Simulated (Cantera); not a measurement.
Input: 1 mol CH3SiCl3, a varied amount of C2H2, 3.2 mol H2, at 0.0100 bar.

Points: T (K) = 948, 1098, 1248, 1398, 1548, 1698, 1848, 1998, 2148, 2298, 2448, 2598; n(C2H2) (mol) = 0.011, 0.018, 0.027, 0.042, 0.065, 0.1, 0.16, 0.24, 0.38, 0.59, 0.92, 1.4.

Cantera's Mixture.equilibrate('TP', solver="vcs", rtol=1e-11, max_steps=5000) on the NASA tables stopped like this:

```
ERROR: FAILURE its = 5001!

*******************************************************************************
CanteraError thrown by MultiPhase::equilibrate:
VCS solver failed. Return code: -1
*******************************************************************************
```

Problem. What got this run through?

Solution. Several could match; the one computed here: The failure is numerical, not chemical. The same input converged with solver="gibbs", rtol=1e-10, max_steps=50000, and the result passed a check of the equilibrium conditions:
```
    948      0.011  C(gr) + SiC(b)
    948      0.018  C(gr) + SiC(b)
    948      0.027  C(gr) + SiC(b)
    948      0.042  C(gr) + SiC(b)
    948      0.065  C(gr) + SiC(b)
    948        0.1  C(gr) + SiC(b)
    948       0.16  C(gr) + SiC(b)
    948       0.24  C(gr) + SiC(b)
    948       0.38  C(gr) + SiC(b)
    948       0.59  C(gr) + SiC(b)
    948       0.92  C(gr) + SiC(b)
    948        1.4  C(gr) + SiC(b)
   1098      0.011  C(gr) + SiC(b)
   1098      0.018  C(gr) + SiC(b)
   1098      0.027  C(gr) + SiC(b)
   1098      0.042  C(gr) + SiC(b)
   1098      0.065  C(gr) + SiC(b)
   1098        0.1  C(gr) + SiC(b)
   1098       0.16  C(gr) + SiC(b)
   1098       0.24  C(gr) + SiC(b)
   1098       0.38  C(gr) + SiC(b)
   1098       0.59  C(gr) + SiC(b)
   1098       0.92  C(gr) + SiC(b)
   1098        1.4  C(gr) + SiC(b)
   1248      0.011  C(gr) + SiC(b)
   1248      0.018  C(gr) + SiC(b)
   1248      0.027  C(gr) + SiC(b)
   1248      0.042  C(gr) + SiC(b)
   1248      0.065  C(gr) + SiC(b)
   1248        0.1  C(gr) + SiC(b)
   1248       0.16  C(gr) + SiC(b)
   1248       0.24  C(gr) + SiC(b)
   1248       0.38  C(gr) + SiC(b)
   1248       0.59  C(gr) + SiC(b)
   1248       0.92  C(gr) + SiC(b)
   1248        1.4  C(gr) + SiC(b)
   1398      0.011  C(gr) + SiC(b)
   1398      0.018  C(gr) + SiC(b)
   1398      0.027  C(gr) + SiC(b)
   1398      0.042  C(gr) + SiC(b)
   1398      0.065  C(gr) + SiC(b)
   1398        0.1  C(gr) + SiC(b)
   1398       0.16  C(gr) + SiC(b)
   1398       0.24  C(gr) + SiC(b)
   1398       0.38  C(gr) + SiC(b)
   1398       0.59  C(gr) + SiC(b)
   1398       0.92  C(gr) + SiC(b)
   1398        1.4  C(gr) + SiC(b)
   1548      0.011  C(gr) + SiC(b)
   1548      0.018  C(gr) + SiC(b)
   1548      0.027  C(gr) + SiC(b)
   1548      0.042  C(gr) + SiC(b)
   1548      0.065  C(gr) + SiC(b)
   1548        0.1  C(gr) + SiC(b)
   1548       0.16  C(gr) + SiC(b)
   1548       0.24  C(gr) + SiC(b)
   1548       0.38  C(gr) + SiC(b)
   1548       0.59  C(gr) + SiC(b)
   1548       0.92  C(gr) + SiC(b)
   1548        1.4  C(gr) + SiC(b)
   1698      0.011  C(gr) + SiC(b)
   1698      0.018  C(gr) + SiC(b)
   1698      0.027  C(gr) + SiC(b)
   1698      0.042  C(gr) + SiC(b)
   1698      0.065  C(gr) + SiC(b)
   1698        0.1  C(gr) + SiC(b)
   1698       0.16  C(gr) + SiC(b)
   1698       0.24  C(gr) + SiC(b)
   1698       0.38  C(gr) + SiC(b)
   1698       0.59  C(gr) + SiC(b)
   1698       0.92  C(gr) + SiC(b)
   1698        1.4  C(gr) + SiC(b)
   1848      0.011  C(gr) + SiC(b)
   1848      0.018  C(gr) + SiC(b)
   1848      0.027  C(gr) + SiC(b)
   1848      0.042  C(gr) + SiC(b)
   1848      0.065  C(gr) + SiC(b)
   1848        0.1  C(gr) + SiC(b)
   1848       0.16  C(gr) + SiC(b)
   1848       0.24  C(gr) + SiC(b)
   1848       0.38  C(gr) + SiC(b)
   1848       0.59  C(gr) + SiC(b)
   1848       0.92  C(gr) + SiC(b)
   1848        1.4  C(gr) + SiC(b)
   1998      0.011  C(gr) + SiC(b)
   1998      0.018  C(gr) + SiC(b)
   1998      0.027  C(gr) + SiC(b)
   1998      0.042  C(gr) + SiC(b)
   1998      0.065  C(gr) + SiC(b)
   1998        0.1  C(gr) + SiC(b)
   1998       0.16  C(gr) + SiC(b)
   1998       0.24  C(gr) + SiC(b)
   1998       0.38  C(gr) + SiC(b)
   1998       0.59  C(gr) + SiC(b)
   1998       0.92  C(gr) + SiC(b)
   1998        1.4  C(gr) + SiC(b)
   2148      0.011  C(gr) + SiC(b)
   2148      0.018  C(gr) + SiC(b)
   2148      0.027  C(gr) + SiC(b)
   2148      0.042  C(gr) + SiC(b)
   2148      0.065  C(gr) + SiC(b)
   2148        0.1  C(gr) + SiC(b)
   2148       0.16  C(gr) + SiC(b)
   2148       0.24  C(gr) + SiC(b)
   2148       0.38  C(gr) + SiC(b)
   2148       0.59  C(gr) + SiC(b)
   2148       0.92  C(gr) + SiC(b)
   2148        1.4  C(gr) + SiC(b)
   2298      0.011  C(gr) + SiC(b)
   2298      0.018  C(gr) + SiC(b)
   2298      0.027  C(gr) + SiC(b)
   2298      0.042  C(gr) + SiC(b)
   2298      0.065  C(gr) + SiC(b)
   2298        0.1  C(gr) + SiC(b)
   2298       0.16  C(gr) + SiC(b)
   2298       0.24  C(gr) + SiC(b)
   2298       0.38  C(gr) + SiC(b)
   2298       0.59  C(gr) + SiC(b)
   2298       0.92  C(gr) + SiC(b)
   2298        1.4  C(gr) + SiC(b)
   2448      0.011  C(gr)
   2448      0.018  C(gr)
   2448      0.027  C(gr)
   2448      0.042  C(gr)
   2448      0.065  C(gr)
   2448        0.1  C(gr)
   2448       0.16  C(gr)
   2448       0.24  C(gr)
   2448       0.38  C(gr)
   2448       0.59  C(gr)
   2448       0.92  C(gr)
   2448        1.4  C(gr)
   2598      0.011  C(gr)
   2598      0.018  C(gr)
   2598      0.027  C(gr)
   2598      0.042  C(gr)
   2598      0.065  C(gr)
   2598        0.1  C(gr)
   2598       0.16  C(gr)
   2598       0.24  C(gr)
   2598       0.38  C(gr)
   2598       0.59  C(gr)
   2598       0.92  C(gr)
   2598        1.4  C(gr)
```

The gas is ideal and each condensed phase is pure. The feed counts by its element totals alone. The tables' values for SiCl3 are old estimates.
